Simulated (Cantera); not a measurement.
An adiabatic, constant-pressure homogeneous reactor starts with C₂H₄ : O₂ : N₂ = 1 : 1.76 : 6.64 (molar parts), at 1375 K and 8.68 atm.

Cantera simulation using GRI-Mech 3.0 (53 species, 325 reactions); the numbers are that mechanism's predictions, not measurements. GRI-Mech 3.0 was tuned for natural gas; its chemistry of ethylene as a main component is partial and can be far from experiment.

Task: Predict: time of steepest temperature rise; temperature at 6.00 s; equilibrium temperature; x(O₂) at 6.00 s; x(NO) at 6.00 s; x(CO) at 6.00 s.

Result: 
| Item | Value |
|---|---|
| time of steepest temperature rise | 22.8 µs |
| temperature at 6.00 s | 2869 K |
| equilibrium temperature | 2869 K |
| x(O₂) at 6.00 s | 0.000182 (gas-phase equilibrium 0.000182) |
| x(NO) at 6.00 s | 0.00106 (gas-phase equilibrium 0.00106) |
| x(CO) at 6.00 s | 0.156 (gas-phase equilibrium 0.156) |
